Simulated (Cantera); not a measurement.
A perfectly stirred reactor is fed with 15.2 % CH4, 16.8 % O2, 63.3 % N2, 4.70 % H2O, at 790000 Pa; it is adiabatic with a 750 K inlet, and is followed from long to short residence time, starting on the burning branch (τ in s: 0.068, 0.031, 0.014, 0.0066, 0.003, 0.0014, 0.00064, 0.0003, 0.00014, 6.3e-05, 2.9e-05).

Detailed kinetics in Cantera: GRI-Mech 3.0 (53 species, 325 reactions).

x: mole fraction; the columns are a selection and need not sum to one.

```csv
τ (s),T (K),x CH4,x O2,x H2O,x CH3,x H2O2,x CH2CO
0.068,1987,0.00306,8.97e-5,0.180,9.63e-5,4.70e-9,3.30e-6
0.031,1995,?,?,0.184,?,?,?
0.014,2004,0.00605,0.000375,0.189,0.000239,2.03e-8,1.34e-5
0.0066,2011,?,?,0.194,?,?,?
0.0030,2015,0.00993,0.00146,0.199,0.000515,8.40e-8,4.35e-5
0.0014,2012,0.0124,0.00283,0.202,0.000728,1.72e-7,7.61e-5
0.00064,1996,0.0157,0.00572,0.205,0.00101,3.69e-7,0.000138
0.00030,1945,0.0212,0.0125,0.203,0.00131,8.63e-7,0.000274
0.00014,750,0.152,0.168,0.0470,1.36e-12,<1e-12,<1e-12
6.3e-5,750,0.152,0.168,0.0470,<1e-12,<1e-12,<1e-12
2.9e-5,750,0.152,0.168,0.0470,<1e-12,<1e-12,<1e-12
```

Q: Fill in the missing entries.

A: 
- 0.031, x CH4: 0.00442
- 0.031, x O2: 0.000184
- 0.031, x CH3: 0.000154
- 0.031, x H2O2: 9.74e-9
- 0.031, x CH2CO: 6.85e-6
- 0.0066, x CH4: 0.00782
- 0.0066, x O2: 0.000730
- 0.0066, x CH3: 0.000352
- 0.0066, x H2O2: 4.06e-8
- 0.0066, x CH2CO: 2.42e-5
